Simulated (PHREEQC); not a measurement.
Consider water at 70 °C with 0.032 mol FeCl3, 0.083 mol H3AsO4, 0.00029 mol NaHCO3 and 0.21 mol NaCl per kg of water. Closed to the air; pH follows from the charge balance.

All values are PHREEQC results (ion-association model, wateq4f.dat), not measurements.

### Question
Give the saturation index SI = log(IAP/K) of Goethite (FeOOH), Halite (NaCl), Hematite (Fe2O3), before anything precipitates. Which could form?

### Answer
Goethite +3.98; Halite -3.24; Hematite +10.16. Supersaturated: Goethite, Hematite. (pH 1.73.)

The database's scorodite may be far more soluble than the real mineral, and it has no iron arsenate complexes; the constant wasn't checked at its source. Constants without temperature data keep their 25 °C values here.

A positive SI says that a solid can form, not how fast.
